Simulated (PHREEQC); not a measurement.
PHREEQC input (Pitzer model, pitzer.dat):

```
SOLUTION 1
  temp 25
  units mol/kgw
  pH 7 charge
  S(6) 0.0067
  Fe 0.0067
  C(4) 1 CO2(g) 0
END
```

Output (species under 1e-12 mol/kgw left out):

```
Initial solution 1.

-----------------------------Solution composition------------------------------

	Elements           Molality       Moles

	C(4)              3.400e-02   3.400e-02  Equilibrium with CO2(g)
	Fe                6.700e-03   6.700e-03
	S(6)              6.700e-03   6.700e-03

----------------------------Description of solution----------------------------

                                       pH  =   3.955      Charge balance
                                       pe  =   4.000
    Specific Conductance (µS/cm,  25°C)  = 1495
                        Density (g/cm³)  =   0.99843
                               Volume (L)  =   1.00409
                        Activity of water  =   0.999
                 Ionic strength (mol/kgw)  =   2.689e-02
                       Mass of water (kg)  =   1.000e+00
                 Total alkalinity (eq/kg)  =   2.058e-17
                       Total CO2 (mol/kg)  =   3.400e-02
                       Temperature (°C)  =  25.00
                  Electrical balance (eq)  =  -5.326e-14
 Percent error, 100*(Cat-|An|)/(Cat+|An|)  =  -0.00
                               Iterations  =  16
                         Gamma iterations  =   3
                      Osmotic coefficient  =   0.93371
                         Density of water  =   0.99704
                                  Total H  = 1.110128e+02
                                  Total O  = 5.560119e+01

----------------------------Distribution of species----------------------------

                                                    MacInnes  MacInnes
                                MacInnes       Log       Log       Log    mole V
   Species          Molality    Activity  Molality  Activity     Gamma  cm³/mol

   H+              1.298e-04   1.108e-04    -3.887    -3.955    -0.068      0.00
   OH-             1.093e-10   9.125e-11    -9.961   -10.040    -0.079     -3.95
   H2O             5.551e+01   9.992e-01     1.744    -0.000     0.000     18.07
C(4)          3.400e-02
   CO2             3.384e-02   3.384e-02    -1.471    -1.471     0.000     34.43
   HCO3-           1.665e-04   1.390e-04    -3.779    -3.857    -0.078     24.91
   CO3-2           1.113e-10   5.741e-11    -9.954   -10.241    -0.287     -3.24
Fe            6.700e-03
   Fe+2            6.700e-03   3.173e-03    -2.174    -2.499    -0.325    -21.77
S(6)          6.700e-03
   SO4-2           6.663e-03   3.029e-03    -2.176    -2.519    -0.342     15.05
   HSO4-           3.669e-05   3.198e-05    -4.435    -4.495    -0.060     40.40

------------------------------Saturation indices-------------------------------

  Phase               SI** log IAP   log K(298 K,   1 atm)

  CO2(g)           -0.00     -1.47   -1.47  CO2	 Pressure   1.0 atm, phi 0.994
  H2O(g)           -1.50     -0.00    1.50  H2O

**For a gas, SI = log10(fugacity). Fugacity = pressure * phi / 1 atm.
  For ideal gases, phi = 1.
```

This is a speciation only: nothing precipitates in the calculation. Complexes and solids missing from the database can't appear. Rows of some solids may be left out of the saturation table. The pe isn't typed and stays at its default of 4, so the indices of metals, sulfur and redox gases mean little.
